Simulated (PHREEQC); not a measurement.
Part of a PHREEQC output (ion-association model, phreeqc.dat) (species under 1e-09 mol/kgw left out):

```
Initial solution 1.

-----------------------------Solution composition------------------------------

	Elements           Molality       Moles

	Cl                2.228e-02   2.228e-02
	S(-2)             8.700e-04   8.700e-04
	Zn                1.100e-02   1.100e-02

----------------------------Description of solution----------------------------

                                       pH  =   3.017      Charge balance
                                       pe  =   4.000
    Specific Conductance (µS/cm,  80°C)  = 6148
                        Density (g/cm³)  =   0.97314
                               Volume (L)  =   1.02918
                        Activity of water  =   0.999
                 Ionic strength (mol/kgw)  =   2.908e-02
                       Mass of water (kg)  =   1.000e+00
                 Total alkalinity (eq/kg)  =  -2.800e-04
                       Temperature (°C)  =  80.00
                  Electrical balance (eq)  =   2.383e-12
 Percent error, 100*(Cat-|An|)/(Cat+|An|)  =   0.00
                               Iterations  =  11
                                  Total H  = 1.110145e+02
                                  Total O  = 5.550622e+01

----------------------------Distribution of species----------------------------

                                               Log       Log       Log    mole V
   Species          Molality    Activity  Molality  Activity     Gamma  cm³/mol

   H+              1.115e-03   9.621e-04    -2.953    -3.017    -0.064      0.00
   H2O             5.551e+01   9.994e-01     1.744    -0.000     0.000     18.54
Cl            2.228e-02
   Cl-             2.037e-02   1.694e-02    -1.691    -1.771    -0.080     17.57
   ZnCl+           1.840e-03   1.534e-03    -2.735    -2.814    -0.079     16.17
   ZnCl2           3.258e-05   3.279e-05    -4.487    -4.484     0.003     41.85
   ZnCl3-          9.884e-07   8.237e-07    -6.005    -6.084    -0.079     18.77
   ZnCl4-2         2.028e-08   1.011e-08    -7.693    -7.995    -0.302    147.87
   ZnOHCl          2.513e-09   2.530e-09    -8.600    -8.597     0.003     (0)
S(-2)         8.700e-04
   Zn(HS)2         4.175e-04   4.203e-04    -3.379    -3.376     0.003     (0)
   H2S             3.503e-05   3.527e-05    -4.456    -4.453     0.003     37.28
   HS-             1.271e-08   1.054e-08    -7.896    -7.977    -0.081     20.90
Zn            1.100e-02
   Zn+2            8.708e-03   4.340e-03    -2.060    -2.362    -0.302    -28.05
   ZnCl+           1.840e-03   1.534e-03    -2.735    -2.814    -0.079     16.17
   Zn(HS)2         4.175e-04   4.203e-04    -3.379    -3.376     0.003     (0)
   ZnCl2           3.258e-05   3.279e-05    -4.487    -4.484     0.003     41.85
   ZnCl3-          9.884e-07   8.237e-07    -6.005    -6.084    -0.079     18.77
   ZnOH+           2.004e-07   1.674e-07    -6.698    -6.776    -0.078     (0)
   ZnCl4-2         2.028e-08   1.011e-08    -7.693    -7.995    -0.302    147.87
   ZnOHCl          2.513e-09   2.530e-09    -8.600    -8.597     0.003     (0)

------------------------------Saturation indices-------------------------------

  Phase               SI** log IAP   log K(353 K,   1 atm)

  H2(g)           -14.26    -17.38   -3.13  H2
  H2O(g)           -0.33     -0.00    0.33  H2O
  H2S(g)           -3.06    -10.99   -7.93  H2S
  O2(g)           -39.52    -42.63   -3.11  O2
  Sphalerite        3.35     -7.32  -10.68  ZnS
  Sulfur            5.78      9.58    3.80  S
  Zn(OH)2(e)       -7.83      3.67   11.50  Zn(OH)2

**For a gas, SI = log10(fugacity). Fugacity = pressure * phi / 1 atm.
  For ideal gases, phi = 1.
```

Question: What share of the S does its main species hold, and what mean charge does dissolved S carry?

Answer: Zn(HS)2 holds 96 % of the S; over all its species the charge per S is 0.00.

Precipitation was switched off in this run. Saturation is exceeded, for instance for Sphalerite (slow to form); the values hold only as long as no solid forms. Complexes and solids missing from the database can't appear. At this temperature some constants are extrapolated from 25 °C, and those without enthalpy data are left unchanged. Rows of some solids may be left out of the saturation table. The pe isn't typed and stays at its default of 4, so the indices of metals, sulfur and redox gases mean little. The printed conductance leaves out ions that have no diffusion coefficient in the database. Solids whose constants lack an enthalpy keep their 25 °C log K in the table.
